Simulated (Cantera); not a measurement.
Input (Python, Cantera) and output of one run.

```python
import numpy as np
import cantera as ct

gas_names = """
    TiCL3 NH3 H2
""".split()
cond_names = """
    NH4CL(a) NH4CL(b) TiCL4(L)
""".split()


# ... load() reads the species with a 1 bar reference pressure and builds the phases ...
species = {s.name: s for s in load("nasa_gas.yaml", gas_names) + load("nasa_condensed.yaml", cond_names)}
# Each term lists the table entries of one substance; the one whose range holds T is used.
reactions = {
    '2 NH4Cl + 2 TiCl3(g) = 2 TiCl4 + 2 NH3(g) + H2(g)':
        [(-2, ['NH4CL(a)', 'NH4CL(b)']), (-2, ['TiCL3']), (2, ['TiCL4(L)']), (2, ['NH3']), (1, ['H2'])],
}


def pick(names, T):
    return next(species[n] for n in names if species[n].thermo.min_temp <= T <= species[n].thermo.max_temp)


results = []
for label, terms in reactions.items():
    print(label)
    print("     T/K   dH/kJ  dS/(J/K)   dG/kJ   log10 K")
    for T in [400, 410, 420, 430, 440, 450, 460, 470, 480, 490]:
        used = [(nu, pick(names, T)) for nu, names in terms]
        dH = sum(nu * s.thermo.h(T) for nu, s in used) / 1e6
        dS = sum(nu * s.thermo.s(T) for nu, s in used) / 1e3
        dG = dH - T * dS / 1e3
        logK = -dG * 1e6 / (ct.gas_constant * T * np.log(10))
        results.append((label, T, dH, dS, dG, logK, [s.name for _, s in used]))
        print(f"{T:8g} {dH:8.1f} {dS:8.1f} {dG:8.1f} {logK:8.2f}")
```

Result:

```
2 NH4Cl + 2 TiCl3(g) = 2 TiCl4 + 2 NH3(g) + H2(g)
     T/K   dH/kJ  dS/(J/K)   dG/kJ   log10 K
     400     12.9    213.3    -72.4     9.45
     410     13.3    214.1    -74.5     9.49
     420     13.6    214.8    -76.6     9.53
     430     13.9    215.5    -78.8     9.57
     440     14.1    216.1    -80.9     9.61
     450     14.3    216.6    -83.1     9.65
     460      6.7    200.0    -85.2     9.68
     470      7.4    201.4    -87.2     9.70
     480      8.1    202.9    -89.3     9.71
     490      8.8    204.2    -91.3     9.73
```

Standard-state values (1 bar) from the NASA 1993 polynomials, evaluated with Cantera. Condensed species are held in their standard states even where they would react or evaporate.
